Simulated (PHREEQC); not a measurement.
1 kg of water holding 0.022 mol H3BO3 and 0.013 mol MgCl2 is evaporated at 25 °C; the solids stay in contact with the brine. No CO2 enters from the air. Solids allowed: Bischofite, Brucite, Boric_acid,s, MgCl2_4H2O. Others were left out.

The series has 28 steps of water left (kg), from 1 to 0.005012.

Model: Pitzer model, pitzer.dat, run in PHREEQC.

**Question.** Which solids form, in which order, and at which step of the series does each first stand?

**Answer.** Boric_acid,s from water left = 0.02407 kg (pH 3.41).

Complexes and solids missing from the database can't appear.
